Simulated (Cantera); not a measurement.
Input (Python, Cantera) and output of one run.

```python
import numpy as np
import cantera as ct

gas_names = """
    C CCL CCLF3 CCL2 CCL2F2 CCL3 CCL3F CCL4 CF CF2 CF3 CF4 CH CHCL CHCLF2 CHCL2F CHCL3 CHF3 CH2 CH2CLF
    CH2CL2 CH2F2 CH3 CH3CL CH3F CH4 C2 C2CL2 C2CL4 C2CL6 C2F2 C2F4 C2H C2HCL C2HF C2H2,acetylene
    C2H2,vinylidene C2H3,vinyl C2H4 C2H5 C2H6 C3 C3H3,propargyl C3H4,allene C3H4,propyne C3H4,cyclo-
    C3H5,allyl C3H6,propylene C3H6,cyclo- C3H7,n-propyl C3H7,i-propyl C3H8 C4 C4H2 C4H4,1,3-cyclo-
    C4H6,butadiene C4H6,2-butyne C4H6,cyclo- C4H8,1-butene C4H8,cis2-buten C4H8,tr2-butene
    C4H8,isobutene C4H8,cyclo- C4H9,n-butyl C4H9,i-butyl C4H9,s-butyl C4H9,t-butyl C4H10,isobutane
    C4H10,n-butane C5 C5H6,1,3cyclo- C5H8,cyclo- C5H10,1-pentene C5H10,cyclo- C5H11,pentyl
    C5H11,t-pentyl C5H12,n-pentane C5H12,i-pentane CH3C(CH3)2CH3 C6H2 C6H5,phenyl C6H6 C6H10,cyclo-
    C6H12,1-hexene C6H12,cyclo- C6H13,n-hexyl C7H7,benzyl C7H8 C7H14,1-heptene C7H15,n-heptyl
    C7H16,n-heptane C8H8,styrene C8H10,ethylbenz C8H16,1-octene C8H17,n-octyl C8H18,isooctane
    C8H18,n-octane C9H19,n-nonyl C10H8,naphthale C10H21,n-decyl C12H9,o-bipheny C12H10,bipheny CL CLF
    CLF3 CL2 F F2 H HCL HF H2 H2F2 H3F3 H4F4 H5F5 H6F6 H7F7 Si SiC SiC2 SiC4H12 SiCL SiCL2 SiCL3 SiCL4
    SiF SiF2 SiF3 SiF4 SiH SiHCL3 SiHF3 SiH2 SiH2CL2 SiH2F2 SiH3 SiH3CL SiH3F SiH4 Si2 Si2C Si3
""".split()
cond_names = """
    C(gr) C6H6(L) C7H8(L) C8H18(L),n-octa Si(cr) Si(L) SiC(b)
""".split()


def load(file, names, dense=False):
    # The tables refer to 1 bar. Condensed volumes are neglected.
    table = {s.name: s for s in ct.Species.list_from_file(file)}
    out = []
    for n in names:
        d = dict(table[n].input_data)
        d["thermo"] = dict(d["thermo"], **{"reference-pressure": 1e5})
        if dense:
            d["equation-of-state"] = {"model": "constant-volume", "density": "1e6 g/cm^3"}
        out.append(ct.Species.from_dict(d))
    return out


gas = ct.Solution(thermo="ideal-gas", species=load("nasa_gas.yaml", gas_names))
cond = {s.name: ct.Solution(thermo="fixed-stoichiometry", species=[s], name=s.name)
        for s in load("nasa_condensed.yaml", cond_names, dense=True)}
atoms = {
    'C2F6': {'C': 2, 'F': 6},
    'Si': {'Si': 1},
    'HCl': {'H': 1, 'CL': 1},
}
top_T = {'C(gr)': 4500, 'SiC(b)': 3050}  # K; cautious upper limits of use, not melting points


def equilibrate(T, P, feed):
    n = {}
    for name, mol in feed.items():
        for a, k in atoms[name].items():
            n[a] = n.get(a, 0.0) + k * mol
    gas.TPX = T, P, n
    mass = sum(n.values()) * gas.mean_molecular_weight
    gas.equilibrate("TP")
    valid = [c for c in cond.values() if c.min_temp <= T <= top_T.get(c.name, c.max_temp)]
    mix = ct.Mixture([(gas, mass / gas.mean_molecular_weight)] + [(c, 0.0) for c in valid])
    mix.T, mix.P = T, P
    mix.equilibrate("TP", solver="vcs", rtol=1e-11, max_steps=5000)
    return mix


results = []
feed = {'C2F6': 1, 'Si': 0.17, 'HCl': 1.9}  # mol
P = 3300  # Pa
for T in [1175, 1275, 1375, 1475, 1575, 1675, 1775, 1875, 1975, 2075]:
    mix = equilibrate(T, P, feed)
    results.append((T, P, feed, dict(zip(mix.species_names, mix.species_moles))))

top = {s: max(r[3][s] / sum(r[3][g] for g in gas_names) for r in results) for s in gas_names}
cols = sorted((s for s in top if top[s] > 0.001), key=lambda s: -top[s])[:5]
seen = [c for c in cond_names if any(r[3].get(c, 0) > 1e-12 for r in results)]
print("log10 of partial pressures in bar; condensed amounts in mol")
print(f"{'T/K':>10s}" + "".join(f"{s[:9]:>10s}" for s in cols + seen))
for T, P, feed, n in results:
    ng = sum(n[g] for g in gas_names)
    print(f"{T:10.4g}" + "".join(f"{np.log10(max(n[s] / ng * P / 1e5, 1e-99)):10.3f}" for s in cols)
          + "".join(f"{n.get(c, 0):10.4g}" for c in seen))
```

Result:

```
log10 of partial pressures in bar; condensed amounts in mol
       T/K        HF        CL       CF4       HCL       CL2     C(gr)
      1175    -2.003    -3.606    -2.037    -2.149    -2.331    0.9375
      1275    -1.951    -3.152    -2.062    -2.257    -2.294    0.9785
      1375    -1.917    -2.779    -2.087    -2.374    -2.295     1.013
      1475    -1.898    -2.479    -2.114    -2.506    -2.343     1.043
      1575    -1.889    -2.250    -2.144    -2.661    -2.451     1.069
      1675    -1.888    -2.091    -2.175    -2.845    -2.632      1.09
      1775    -1.890    -1.993    -2.203    -3.055    -2.882     1.104
      1875    -1.892    -1.943    -2.229    -3.279    -3.179     1.106
      1975    -1.896    -1.921    -2.262    -3.503    -3.493      1.09
      2075    -1.904    -1.917    -2.318    -3.720    -3.809      1.05
```

Equilibrium computed with Cantera from the NASA thermochemical tables; the gas is ideal and each condensed phase is pure. The feed counts by its element totals alone. Gases not in the tables: C2F6 and larger saturated fluorocarbons.
